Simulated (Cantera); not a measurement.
Adiabatic ignition

An adiabatic, constant-volume homogeneous reactor starts with 5.06 % C₂H₄, 20.0 % O₂, 74.9 % N₂, at 1100 K and 290000 Pa.

Detailed kinetics in Cantera: GRI-Mech 3.0 (53 species, 325 reactions). GRI-Mech 3.0 was tuned for natural gas; its chemistry of ethylene as a main component is partial and can be far from experiment.

```
t (s)     T (K)  P (bar)  x C₂H₄    x O₂   x C₂H     x HCO   x CH₂CO
--------  -----  -------  ------  ------  ------  --------  --------
9.00e-6    1100     2.90  0.0506   0.200  <1e-12    <1e-12    <1e-12
2.06e-5    1100     2.90  0.0506   0.200  <1e-12    <1e-12    <1e-12
4.73e-5    1100     2.90  0.0506   0.200  <1e-12    <1e-12    <1e-12
0.000109   1100     2.90  0.0506   0.200  <1e-12    <1e-12  1.28e-12
0.000249   1100     2.90  0.0506   0.200  <1e-12    <1e-12  4.23e-12
0.000571   1100     2.90  0.0506   0.200  <1e-12    <1e-12  1.65e-11
0.00131    1100     2.90  0.0506   0.200  <1e-12    <1e-12  8.25e-11
0.00300    1100     2.90  0.0506   0.200  <1e-12    <1e-12  7.49e-10
0.00688    1100     2.90  0.0506   0.200  <1e-12  1.81e-12   5.35e-8
0.0158     2832     7.62  <1e-12  0.0461  <1e-12   3.18e-8    <1e-12
0.0362     2832     7.62  <1e-12  0.0461  <1e-12   3.18e-8    <1e-12
0.0829     2832     7.62  <1e-12  0.0461  <1e-12   3.18e-8    <1e-12
0.190      2832     7.62  <1e-12  0.0461  <1e-12   3.18e-8    <1e-12
0.436      2832     7.62  <1e-12  0.0461  <1e-12   3.18e-8    <1e-12
1.00       2832     7.62  <1e-12  0.0461  <1e-12   3.18e-8    <1e-12
```
x: mole fraction; the columns are a selection and need not sum to one.

```yaml
time_of_steepest_temperature_rise: 9.42 ms
temperature at 1.00 s: 2832 K
equilibrium_temperature: 2832 K
x(C₂H₄) at 1.00 s: <1e-12 (gas-phase equilibrium <1e-12)
x(O₂) at 1.00 s: 0.0461 (gas-phase equilibrium 0.0461)
x(C₂H) at 1.00 s: <1e-12 (gas-phase equilibrium <1e-12)
```
